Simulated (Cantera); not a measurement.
Cantera run:

```python
import numpy as np
import cantera as ct

gas_names = [...]  # 169 gases of nasa_gas.yaml made of C, H, N, O
cond_names = """
    C(gr) C6H6(L) C7H8(L) C8H18(L),n-octa H2O(s) H2O(L)
""".split()


# ... load() reads the species with a 1 bar reference pressure and builds the phases ...
atoms = {
    'C2H5OH': {'C': 2, 'H': 6, 'O': 1},
    'H2O': {'H': 2, 'O': 1},
    'N2': {'N': 2},
}
top_T = {'C(gr)': 4500}  # K; cautious upper limits of use, not melting points


# ... equilibrate(T, P, feed) seeds the gas with the atoms and calls Mixture.equilibrate('TP', solver="vcs", rtol=1e-11, max_steps=5000) ...
results = []
feed = {'C2H5OH': 1, 'H2O': 0.49, 'N2': 1.2}  # mol
P = 1300  # Pa
for T in [3000, 3500, 4000, 4500, 5000]:
    mix = equilibrate(T, P, feed)
    results.append((T, P, feed, dict(zip(mix.species_names, mix.species_moles))))

top = {s: max(r[3][s] / sum(r[3][g] for g in gas_names) for r in results) for s in gas_names}
cols = sorted((s for s in top if top[s] > 1e-06), key=lambda s: -top[s])[:7]
seen = [c for c in cond_names if any(r[3].get(c, 0) > 1e-12 for r in results)]
print("log10 of partial pressures in bar; condensed amounts in mol")
print(f"{'T/K':>10s}" + "".join(f"{s[:9]:>10s}" for s in cols + seen))
for T, P, feed, n in results:
    ng = sum(n[g] for g in gas_names)
    print(f"{T:10.4g}" + "".join(f"{np.log10(max(n[s] / ng * P / 1e5, 1e-99)):10.3f}" for s in cols)
          + "".join(f"{n.get(c, 0):10.4g}" for c in seen))
```

Output:

```
log10 of partial pressures in bar; condensed amounts in mol
       T/K         H        CO        H2        N2         N         C       HCN
      3000    -2.173    -2.642    -2.744    -2.778    -6.245    -4.498    -3.663
      3500    -2.058    -2.706    -3.659    -2.827    -5.068    -3.512    -4.608
      4000    -2.051    -2.719    -4.508    -2.835    -4.168    -3.258    -5.867
      4500    -2.056    -2.730    -5.189    -2.875    -3.483    -3.206    -7.018
      5000    -2.074    -2.798    -5.765    -3.030    -2.994    -3.095    -7.945
```

These are equilibrium values from Cantera (NASA tables, ideal gas, pure condensed phases), not measurements of a reactor.
